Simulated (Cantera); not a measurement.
Input (Python, Cantera):

```python
import numpy as np
import cantera as ct

gas = ct.Solution("gri30.yaml")
gas.TPX = 1550, 450000, {'C2H6': 0.0074, 'O2': 0.0065, 'N2': 1}
inlet = ct.Reservoir(gas, clone=True)

reactor = ct.IdealGasConstPressureReactor(gas, energy="off", clone=False)
exhaust = ct.Reservoir(gas, clone=True)
tau = [0.55, 0.22, 0.088, 0.035, 0.014, 0.0057, 0.0023][0]
for a, b in ((inlet, reactor), (reactor, exhaust)):
    ct.MassFlowController(a, b, mdot=lambda t: reactor.mass / tau)
net = ct.ReactorNet([reactor])
show = ['C2H6', 'O2', 'HCN', 'H2', 'H', 'CO']

rows = []
print(f"{'tau/s':>10s}{'T/K':>9s}" + "".join(f"{s:>11s}" for s in show))
for tau in [0.55, 0.22, 0.088, 0.035, 0.014, 0.0057, 0.0023]:
    net.initial_time = 0.0
    net.advance(30 * tau)
    before = gas.X
    net.advance(40 * tau)
    drift = np.max(np.abs(gas.X - before) / (gas.X + 1e-9))
    rows.append([gas.T, *gas[show].X, drift])
    print(f"{tau:10.3e}{gas.T:9.1f}" + "".join(f"{x:11.3e}" for x in gas[show].X))
```

Result:

```
     tau/s      T/K       C2H6         O2        HCN         H2          H         CO
 5.500e-01   1550.0  9.736e-06  1.275e-04  8.954e-07  8.215e-03  2.529e-06  4.954e-03
 2.200e-01   1550.0  1.855e-05  2.213e-04  9.599e-07  8.024e-03  3.407e-06  4.903e-03
 8.800e-02   1550.0  3.325e-05  3.522e-04  1.048e-06  8.132e-03  4.954e-06  4.902e-03
 3.500e-02   1550.0  5.721e-05  5.318e-04  1.160e-06  8.389e-03  7.545e-06  4.884e-03
 1.400e-02   1550.0  9.579e-05  7.770e-04  1.284e-06  8.657e-03  1.160e-05  4.806e-03
 5.700e-03   1550.0  1.589e-04  1.114e-03  1.369e-06  8.814e-03  1.737e-05  4.633e-03
 2.300e-03   1550.0  2.720e-04  1.605e-03  1.315e-06  8.748e-03  2.484e-05  4.301e-03
```

Cantera simulation using GRI-Mech 3.0 (53 species, 325 reactions); the numbers are that mechanism's predictions, not measurements.
